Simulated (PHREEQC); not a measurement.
Synthetic water in mg/L, 25 °C, pH 6.88, pe 10.2:

```
constituent         mg/L
------------------  ----
Na                  2320
K                    110
Ca                  46.6
Mg                  12.3
Cl                  3490
S(6) as SO4         21.7
Alkalinity as HCO3   164
Ba                  2.75
N(5) as NO3         21.4
```

Cl is adjusted to close the charge balance.
Valence states are taken as typed.

All values are PHREEQC results (ion-association model, phreeqc.dat), not measurements.

This is a speciation only: nothing precipitates in the calculation.

Problem. Order these C species by the share of C that they hold, largest first: MgHCO3+, HCO3-, CO2, CaHCO3+, NaHCO3.

Solution. HCO3- (79 %), CO2 (18 %), NaHCO3 (2.7 %), CaHCO3+ (0.44 %), MgHCO3+ (0.19 %)

The pH is 6.88 and the ionic strength 0.110 mol/kgw. The solution is supersaturated, for example in Barite, so a real one may precipitate; this is no full list.
